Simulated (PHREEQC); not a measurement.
## Acid mine or pickling water: an equilibrium model

A made-up water analysis in mg/L, 25 °C, pH 2.63, pe 12.8: Na 35.1; K 18.2; Ca 830; Mg 41; Cl 383; S(6) as SO4 1990; N(5) as NO3 0.38; Li 1.49; Zn 16.7.

Valence states are taken as typed.

Equilibrium calculation in PHREEQC: ion-association model, wateq4f.dat.

**Question.** Give the saturation index SI = log(IAP/K) of Epsomite (MgSO4:7H2O), Gypsum (CaSO4:2H2O), Goslarite (ZnSO4:7H2O), before anything precipitates. Which could form?

**Answer.** Epsomite -3.45; Gypsum +0.09; Goslarite -4.47. Supersaturated: Gypsum. (pH 2.63.)
